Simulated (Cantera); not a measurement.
# Premixed flame

A freely propagating, adiabatic, planar premixed flame of 5.40 % CH₄, 1.24 % H₂, 13.0 % O₂, 64.8 % N₂, 15.7 % H₂O, equivalence ratio 0.88, unburnt at 573 K and 0.484 atm; mixture-averaged transport, grid criteria slope 0.08 and curve 0.16, no radiation.

Cantera simulation using GRI-Mech 3.0 (53 species, 325 reactions); the numbers are that mechanism's predictions, not measurements. Burning velocities carry a grid error of a few per cent, more on coarse grids.

| z (mm) | T (K) | u (m/s) | x CH₄ | x H₂ | x O₂ | x H₂O₂ | x O | x CH₂O |
|---|---|---|---|---|---|---|---|---|
| -4.28 | 573 | 0.448 | 0.0539 | 0.0124 | 0.129 | 3.37e-8 | <1e-8 | 2.04e-7 |
| -2.86 | 577 | 0.451 | 0.0537 | 0.0125 | 0.129 | 3.02e-7 | <1e-8 | 2.43e-6 |
| -2.14 | 588 | 0.460 | 0.0531 | 0.0126 | 0.129 | 1.23e-6 | <1e-8 | 1.29e-5 |
| -1.43 | 645 | 0.505 | 0.0500 | 0.0127 | 0.125 | 5.53e-6 | <1e-8 | 8.71e-5 |
| -0.714 | 911 | 0.717 | 0.0356 | 0.0128 | 0.103 | 1.43e-5 | 2.49e-6 | 0.000469 |
| -0.357 | 1186 | 0.937 | 0.0199 | 0.0129 | 0.0775 | 8.93e-6 | 3.50e-5 | 0.000538 |
| 0 | 1461 | 1.16 | 0.00434 | 0.0115 | 0.0463 | 8.89e-7 | 0.000363 | 0.000275 |
| 0.357 | 1576 | 1.24 | 0.000202 | 0.00843 | 0.0298 | 6.03e-7 | 0.00117 | 2.37e-5 |
| 0.714 | 1621 | 1.27 | 5.11e-6 | 0.00712 | 0.0249 | 5.37e-7 | 0.00130 | 6.99e-7 |
| 1.43 | 1675 | 1.31 | <1e-8 | 0.00594 | 0.0217 | 3.79e-7 | 0.00103 | <1e-8 |
| 2.86 | 1727 | 1.35 | <1e-8 | 0.00410 | 0.0192 | 2.34e-7 | 0.000631 | <1e-8 |
| 5.71 | 1768 | 1.38 | <1e-8 | 0.00225 | 0.0174 | 1.34e-7 | 0.000310 | <1e-8 |
| 11.4 | 1792 | 1.39 | <1e-8 | 0.00102 | 0.0164 | 7.29e-8 | 0.000132 | <1e-8 |
x: mole fraction of selected species; z is measured from the peak of heat release.

* **laminar burning velocity**: 44.8 cm/s
* **thermal thickness**: 1.43 mm
* **peak x(H₂O₂)**: 1.43e-5
* **peak x(O)**: 0.00131
* **peak x(CH₂O)**: 0.000556
* **grid points**: 138
